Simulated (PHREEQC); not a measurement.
Part of a PHREEQC output (ion-association model, wateq4f.dat) (species under 1e-09 mol/kgw left out):

```
Initial solution 1.

-----------------------------Solution composition------------------------------

	Elements           Molality       Moles

	F                 1.190e-02   1.190e-02
	N(-3)             1.900e-03   1.900e-03
	Si                1.000e-03   1.000e-03

----------------------------Description of solution----------------------------

                                       pH  =   2.770      Charge balance
                                       pe  =   4.000
                        Activity of water  =   1.000
                 Ionic strength (mol/kgw)  =   4.714e-03
                       Mass of water (kg)  =   1.000e+00
                 Total alkalinity (eq/kg)  =  -1.000e-02
                       Temperature (°C)  =  26.00
                  Electrical balance (eq)  =  -4.770e-18
 Percent error, 100*(Cat-|An|)/(Cat+|An|)  =  -0.00
                               Iterations  =  12
                                  Total H  = 1.110261e+02
                                  Total O  = 5.550623e+01

----------------------------Distribution of species----------------------------

                                               Log       Log       Log    mole V
   Species          Molality    Activity  Molality  Activity     Gamma  cm³/mol

   H+              1.818e-03   1.700e-03    -2.740    -2.770    -0.029      0.00
   H2O             5.551e+01   9.998e-01     1.744    -0.000     0.000     18.07
F             1.190e-02
   HF              4.088e-03   4.092e-03    -2.388    -2.388     0.000     (0)
   F-              1.699e-03   1.577e-03    -2.770    -2.802    -0.033     (0)
   SiF6-2          9.958e-04   7.449e-04    -3.002    -3.128    -0.126     (0)
   H2F2            4.205e-05   4.210e-05    -4.376    -4.376     0.000     (0)
   HF2-            2.689e-05   2.495e-05    -4.570    -4.603    -0.033     (0)
N(-3)         1.900e-03
   NH4+            1.900e-03   1.765e-03    -2.721    -2.753    -0.032     (0)
Si            1.000e-03
   SiF6-2          9.958e-04   7.449e-04    -3.002    -3.128    -0.126     (0)
   H4SiO4          4.198e-06   4.203e-06    -5.377    -5.376     0.000     (0)

------------------------------Saturation indices-------------------------------

  Phase               SI** log IAP   log K(299 K,   1 atm)

  Chalcedony       -1.84     -5.38   -3.54  SiO2
  Cristobalite     -1.80     -5.38   -3.57  SiO2
  H2(g)           -13.54    -16.69   -3.15  H2
  H2O(g)           -1.48     -0.00    1.48  H2O
  NH3(g)          -10.95     -9.20    1.75  NH3
  O2(g)           -55.77    -58.67   -2.90  O2
  Quartz           -1.41     -5.38   -3.97  SiO2
  Silicagel        -2.37     -5.38   -3.01  SiO2
  SiO2(a)          -2.67     -5.38   -2.70  SiO2

**For a gas, SI = log10(fugacity). Fugacity = pressure * phi / 1 atm.
  For ideal gases, phi = 1.
```

Task: What share of the F does its main species hold, and what mean charge does dissolved F carry?

Result: SiF6-2 holds 50 % of the F; over all its species the charge per F is -0.31.

Precipitation was switched off in this run. SiF6-2 is the database's only silicon fluoride. Rows of some solids may be left out of the saturation table. The pe isn't typed and stays at its default of 4, so the indices of metals, sulfur and redox gases mean little.
